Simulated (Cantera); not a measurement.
Stirred combustor or abatement burner

A perfectly stirred reactor is fed with C2H4 : O2 : N2 = 1 : 4 : 15 (molar parts), equivalence ratio 0.75, at 1000000 Pa; it is adiabatic with a 525 K inlet, and is followed from long to short residence time, starting on the burning branch (τ in s: 0.16, 0.064, 0.026, 0.01, 0.0041, 0.0016, 0.00066, 0.00026, 0.00011, 4.2e-05, 1.7e-05).

Model: GRI-Mech 3.0 (53 species, 325 reactions), integrated in Cantera. GRI-Mech 3.0 was tuned for natural gas; its chemistry of ethylene as a main component is partial and can be far from experiment.

```csv
τ (s),T (K),x C2H4,x O2,x NO,x CH2O,x NO2,x CH4
0.16,2255,1.66e-7,0.0476,0.00473,1.37e-8,8.45e-6,4.78e-9
0.064,2258,4.05e-7,0.0482,0.00347,3.39e-8,6.25e-6,1.16e-8
0.026,2259,9.67e-7,0.0489,0.00221,8.20e-8,4.06e-6,2.75e-8
0.010,2259,2.39e-6,0.0495,0.00122,2.07e-7,2.35e-6,6.69e-8
0.0041,2256,5.38e-6,0.0499,0.000679,4.76e-7,1.42e-6,1.45e-7
0.0016,2247,1.18e-5,0.0504,0.000385,1.09e-6,9.33e-7,2.98e-7
0.00066,2230,2.30e-5,0.0512,0.000244,2.26e-6,6.97e-7,5.40e-7
0.00026,2199,4.42e-5,0.0525,0.000158,4.71e-6,5.10e-7,9.92e-7
0.00011,2155,8.01e-5,0.0545,0.000104,9.23e-6,3.50e-7,1.89e-6
4.2e-5,2081,0.000164,0.0583,6.37e-5,2.03e-5,2.11e-7,4.88e-6
1.7e-5,1976,0.000373,0.0647,3.54e-5,4.77e-5,1.18e-7,1.68e-5
```
x: mole fraction; the columns are a selection and need not sum to one.
